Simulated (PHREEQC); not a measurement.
Part of a PHREEQC output (ion-association model, wateq4f.dat) (species under 1e-09 mol/kgw left out):

```
Initial solution 1.

-----------------------------Solution composition------------------------------

	Elements           Molality       Moles

	Ag                3.300e-03   3.300e-03
	F                 1.300e-02   1.300e-02
	S(6)              1.650e-03   1.650e-03

----------------------------Description of solution----------------------------

                                       pH  =   2.909      Charge balance
                                       pe  =   4.000
                        Activity of water  =   1.000
                 Ionic strength (mol/kgw)  =   5.613e-03
                       Mass of water (kg)  =   1.000e+00
                 Total alkalinity (eq/kg)  =  -1.300e-02
                       Temperature (°C)  =  90.00
                  Electrical balance (eq)  =   5.848e-15
 Percent error, 100*(Cat-|An|)/(Cat+|An|)  =   0.00
                               Iterations  =   8
                                  Total H  = 1.110254e+02
                                  Total O  = 5.551282e+01

----------------------------Distribution of species----------------------------

                                               Log       Log       Log    mole V
   Species          Molality    Activity  Molality  Activity     Gamma  cm³/mol

   H+              1.339e-03   1.234e-03    -2.873    -2.909    -0.036      0.00
   H2O             5.551e+01   9.997e-01     1.744    -0.000     0.000     18.66
Ag            3.300e-03
   Ag+             3.223e-03   2.941e-03    -2.492    -2.532    -0.040     (0)
   AgSO4-          7.231e-05   6.598e-05    -4.141    -4.181    -0.040     (0)
   AgF             4.646e-06   4.652e-06    -5.333    -5.332     0.001     (0)
F             1.300e-02
   HF              1.100e-02   1.102e-02    -1.958    -1.958     0.001     (0)
   F-              1.781e-03   1.624e-03    -2.749    -2.790    -0.040     (0)
   HF2-            8.118e-05   7.399e-05    -4.091    -4.131    -0.040     (0)
   H2F2            2.349e-05   2.352e-05    -4.629    -4.628     0.001     (0)
   AgF             4.646e-06   4.652e-06    -5.333    -5.332     0.001     (0)
S(6)          1.650e-03
   SO4-2           1.050e-03   7.336e-04    -2.979    -3.135    -0.156     (0)
   HSO4-           5.276e-04   4.819e-04    -3.278    -3.317    -0.039     (0)
   AgSO4-          7.231e-05   6.598e-05    -4.141    -4.181    -0.040     (0)

------------------------------Saturation indices-------------------------------

  Phase               SI** log IAP   log K(363 K,   1 atm)

  Ag2O            -10.46      0.75   11.21  Ag2O
  AgF:4H2O         -6.43     -5.32    1.11  AgF:4H2O
  AgMetal           3.67     -6.53  -10.20  Ag
  H2(g)           -13.82    -17.20   -3.38  H2
  H2O(g)           -0.13     -0.00    0.13  H2O
  O2(g)           -37.65    -40.76   -3.11  O2

**For a gas, SI = log10(fugacity). Fugacity = pressure * phi / 1 atm.
  For ideal gases, phi = 1.
```

**Question.** What share of the S does its main species hold, and what mean charge does dissolved S carry?

**Answer.** SO4-2 holds 64 % of the S; over all its species the charge per S is -1.64.

No solid was allowed to form. At this temperature some constants are extrapolated from 25 °C, and those without enthalpy data are left unchanged. Rows of some solids may be left out of the saturation table. The pe isn't typed and stays at its default of 4, so the indices of metals, sulfur and redox gases mean little. Solids whose constants lack an enthalpy keep their 25 °C log K in the table.
